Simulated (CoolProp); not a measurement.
The fluid at 192.37 K and 14.3 MPa is throttled through a valve to 7.92 MPa with no heat exchange. The same conditions are run with several fluids, on thermodynamics alone (safety and materials aside).

Model: reference Helmholtz-energy equation of state of each fluid (CH2F2 (R32): Tillner-Roth 1997; isobutene: Lemmon 2005; R11: Jacobsen 1992; isopentane: Lemmon 2006; R125: Lemmon 2005), in CoolProp.

### Question
Rank CH2F2 (R32), isobutene, R11, isopentane, R125 by temperature change (K), highest first.

### Answer
isopentane (+3.7), R11 (+3.6), isobutene (+3.3), R125 (+2.4), CH2F2 (R32) (+2.0)

| fluid | final density (kg/m³) |
|---|---|
| CH2F2 (R32) | 1300 |
| isobutene | 707 |
| R11 | 1710 |
| isopentane | 716 |
| R125 | 1640 |
